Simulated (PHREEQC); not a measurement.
0.22 g of hydrous ferric oxide (600 m²/g; 0.2 weak and 0.005 strong sites per Fe, Dzombak-Morel constants, diffuse double layer) in 1 kg of water with 0.3 mol/kgw of an inert sodium salt and 0.033 mmol/kgw CuSO4 and 0.56 mmol/kgw BaCl2, at 25 °C; the pH is set by adding NaOH or the inert anion's acid. Oxygen alone is held at its pressure in air (log pO2 = -0.68). No CO2 enters from the air. No solid was allowed to form.

The series has 13 steps of pH, from 4 to 10.

Computed with PHREEQC (ion-association model, wateq4f.dat).

### Question
Near which pH is half of the S sorbed, and on which side is more sorbed?

### Answer
Near pH 5.2, with more sorbed at lower pH.

### Question
Near which pH is half of the Cu sorbed, and on which side is more sorbed?

### Answer
Near pH 5.2, with more sorbed at higher pH.

Along this series the solution becomes supersaturated in solids that the run did not let form, among them Barite. The database's constant for dissolved Cu(OH)2 is higher than later reviews accept.
